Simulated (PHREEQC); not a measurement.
Synthetic water in mg/kgw, 25 °C, pH 6.87, pe 10.7:

```json
[
 {"constituent": "Na", "mg/kgw": "62.2"},
 {"constituent": "K", "mg/kgw": "13.7"},
 {"constituent": "Ca", "mg/kgw": "50.5"},
 {"constituent": "Mg", "mg/kgw": "17.6"},
 {"constituent": "Cl", "mg/kgw": "24.2"},
 {"constituent": "S(6) as SO4", "mg/kgw": "175"},
 {"constituent": "Alkalinity as HCO3", "mg/kgw": "174"},
 {"constituent": "B", "mg/kgw": "0.846"},
 {"constituent": "Ba", "mg/kgw": "2.75"},
 {"constituent": "Cd", "mg/kgw": "8.45"},
 {"constituent": "Sr", "mg/kgw": "2.95"}
]
```

Valence states are taken as typed.

Computed with PHREEQC (ion-association model, phreeqc.dat).

```yaml
ionic_strength: 0.0100 mol/kgw
specific_conductance: 709 µS/cm
charge_balance_error: 0.8 %
```

| species | molality | activity | log γ |
|---|---|---|---|
| HCO3- | 0.00280 | 0.00253 | -0.043 |
| Na+ | 0.00269 | 0.00243 | -0.044 |
| SO4-2 | 0.00155 | 0.00103 | -0.176 |
| Ca+2 | 0.00110 | 0.000736 | -0.174 |
| CO2 | 0.000766 | 0.000768 | 0.001 |
| Cl- | 0.000680 | 0.000613 | -0.045 |
| Mg+2 | 0.000610 | 0.000412 | -0.171 |
| K+ | 0.000348 | 0.000313 | -0.046 |
| CaSO4 | 0.000135 | 0.000135 | 0.001 |
| MgSO4 | 9.96e-5 | 9.99e-5 | 0.001 |
| H3BO3 | 7.79e-5 | 7.81e-5 | 0.001 |

No solid was allowed to form. Examples of supersaturated solids here: Otavite, Barite. Others may be too.
